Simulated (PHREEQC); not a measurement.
Part of a PHREEQC output (ion-association model, phreeqc.dat) (species under 1e-09 mol/kgw left out):

```
Initial solution 1.

-----------------------------Solution composition------------------------------

	Elements           Molality       Moles

	Cl                1.400e-02   1.400e-02
	Mn(2)             1.500e-03   1.500e-03
	S(6)              1.680e-03   1.680e-03
	Zn                1.800e-04   1.800e-04

----------------------------Description of solution----------------------------

                                       pH  =   1.926      Charge balance
                                       pe  =   4.000
    Specific Conductance (µS/cm,  25°C)  = 5490
                        Density (g/cm³)  =   0.99754
                               Volume (L)  =   1.00323
                        Activity of water  =   0.999
                 Ionic strength (mol/kgw)  =   1.887e-02
                       Mass of water (kg)  =   1.000e+00
                 Total alkalinity (eq/kg)  =  -1.400e-02
                       Temperature (°C)  =  25.00
                  Electrical balance (eq)  =   6.557e-12
 Percent error, 100*(Cat-|An|)/(Cat+|An|)  =   0.00
                               Iterations  =   9
                                  Total H  = 1.110264e+02
                                  Total O  = 5.551294e+01

----------------------------Distribution of species----------------------------

                                               Log       Log       Log    mole V
   Species          Molality    Activity  Molality  Activity     Gamma  cm³/mol

   H+              1.330e-02   1.186e-02    -1.876    -1.926    -0.050      0.00
   H2O             5.551e+01   9.995e-01     1.744    -0.000     0.000     18.07
Cl            1.400e-02
   Cl-             1.395e-02   1.215e-02    -1.855    -1.915    -0.060     18.17
   MnCl+           4.676e-05   4.099e-05    -4.330    -4.387    -0.057     -3.01
   ZnCl+           3.639e-06   3.174e-06    -5.439    -5.498    -0.059    -13.89
   MnCl2           2.165e-07   2.174e-07    -6.665    -6.663     0.002     85.89
   ZnCl2           4.022e-08   4.039e-08    -7.396    -7.394     0.002    102.03
Mn(2)         1.500e-03
   Mn+2            1.376e-03   8.279e-04    -2.861    -3.082    -0.221    -19.44
   MnSO4           7.731e-05   7.764e-05    -4.112    -4.110     0.002     22.54
   MnCl+           4.676e-05   4.099e-05    -4.330    -4.387    -0.057     -3.01
   MnCl2           2.165e-07   2.174e-07    -6.665    -6.663     0.002     85.89
S(6)          1.680e-03
   SO4-2           8.944e-04   5.274e-04    -3.048    -3.278    -0.229     14.91
   HSO4-           6.962e-04   6.082e-04    -3.157    -3.216    -0.059     40.38
   MnSO4           7.731e-05   7.764e-05    -4.112    -4.110     0.002     22.54
   ZnSO4           1.194e-05   1.200e-05    -4.923    -4.921     0.002     21.71
   Zn(SO4)2-2      8.831e-08   5.142e-08    -7.054    -7.289    -0.235    -12.60
Zn            1.800e-04
   Zn+2            1.643e-04   9.704e-05    -3.784    -4.013    -0.229    -25.05
   ZnSO4           1.194e-05   1.200e-05    -4.923    -4.921     0.002     21.71
   ZnCl+           3.639e-06   3.174e-06    -5.439    -5.498    -0.059    -13.89
   Zn(SO4)2-2      8.831e-08   5.142e-08    -7.054    -7.289    -0.235    -12.60
   ZnCl2           4.022e-08   4.039e-08    -7.396    -7.394     0.002    102.03

------------------------------Saturation indices-------------------------------

  Phase               SI** log IAP   log K(298 K,   1 atm)

  H2(g)           -11.90    -15.00   -3.10  H2
  H2O(g)           -1.50     -0.00    1.50  H2O
  Hausmannite     -46.87     14.16   61.03  Mn3O4
  Manganite       -18.64      6.70   25.34  MnOOH
  O2(g)           -59.48    -62.38   -2.89  O2
  Pyrochroite     -14.43      0.77   15.20  Mn(OH)2
  Pyrolusite      -28.76     12.62   41.38  MnO2:H2O
  Zn(OH)2(e)      -11.66     -0.16   11.50  Zn(OH)2

**For a gas, SI = log10(fugacity). Fugacity = pressure * phi / 1 atm.
  For ideal gases, phi = 1.
```

Question: What share of the Mn does its main species hold, and what mean charge does dissolved Mn carry?

Answer: Mn+2 holds 92 % of the Mn; over all its species the charge per Mn is 1.87.

No solid was allowed to form. Species that the database lacks are ignored. Rows of some solids may be left out of the saturation table. The pe isn't typed and stays at its default of 4, so the indices of metals, sulfur and redox gases mean little.
